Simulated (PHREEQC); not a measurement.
Part of a PHREEQC output (ion-association model, phreeqc.dat) (species under 1e-09 mol/kgw left out):

```
Initial solution 1.

-----------------------------Solution composition------------------------------

	Elements           Molality       Moles

	Ca                3.900e-02   3.900e-02
	Cl                7.800e-02   7.800e-02
	S(6)              1.300e-03   1.300e-03

----------------------------Description of solution----------------------------

                                       pH  =   2.684      Charge balance
                                       pe  =   4.000
    Specific Conductance (µS/cm,  25°C)  = 8801
                        Density (g/cm³)  =   1.00071
                               Volume (L)  =   1.00375
                        Activity of water  =   0.998
                 Ionic strength (mol/kgw)  =   1.184e-01
                       Mass of water (kg)  =   1.000e+00
                 Total alkalinity (eq/kg)  =  -2.600e-03
                       Temperature (°C)  =  25.00
                  Electrical balance (eq)  =   1.939e-15
 Percent error, 100*(Cat-|An|)/(Cat+|An|)  =   0.00
                               Iterations  =   7
                                  Total H  = 1.110150e+02
                                  Total O  = 5.551142e+01

----------------------------Distribution of species----------------------------

                                               Log       Log       Log    mole V
   Species          Molality    Activity  Molality  Activity     Gamma  cm³/mol

   H+              2.529e-03   2.070e-03    -2.597    -2.684    -0.087      0.00
   H2O             5.551e+01   9.980e-01     1.744    -0.001     0.000     18.07
Ca            3.900e-02
   Ca+2            3.842e-02   1.431e-02    -1.415    -1.844    -0.429    -17.38
   CaSO4           5.725e-04   5.883e-04    -3.242    -3.230     0.012      7.50
   CaHSO4+         1.037e-05   8.006e-06    -4.984    -5.097    -0.112     (0)
Cl            7.800e-02
   Cl-             7.800e-02   5.884e-02    -1.108    -1.230    -0.122     18.36
S(6)          1.300e-03
   SO4-2           6.568e-04   2.313e-04    -3.183    -3.636    -0.453     15.69
   CaSO4           5.725e-04   5.883e-04    -3.242    -3.230     0.012      7.50
   HSO4-           6.031e-05   4.655e-05    -4.220    -4.332    -0.112     40.56
   CaHSO4+         1.037e-05   8.006e-06    -4.984    -5.097    -0.112     (0)

------------------------------Saturation indices-------------------------------

  Phase               SI** log IAP   log K(298 K,   1 atm)

  Gypsum           -0.90     -5.48   -4.58  CaSO4:2H2O
  H2(g)           -13.42    -16.52   -3.10  H2
  H2O(g)           -1.50     -0.00    1.50  H2O
  O2(g)           -56.45    -59.35   -2.89  O2

**For a gas, SI = log10(fugacity). Fugacity = pressure * phi / 1 atm.
  For ideal gases, phi = 1.
```

Q: What share of the Ca does its main species hold, and what mean charge does dissolved Ca carry?

A: Ca+2 holds 99 % of the Ca; over all its species the charge per Ca is 1.97.

Precipitation was switched off in this run. Rows of some solids may be left out of the saturation table. The pe isn't typed and stays at its default of 4, so the indices of metals, sulfur and redox gases mean little.
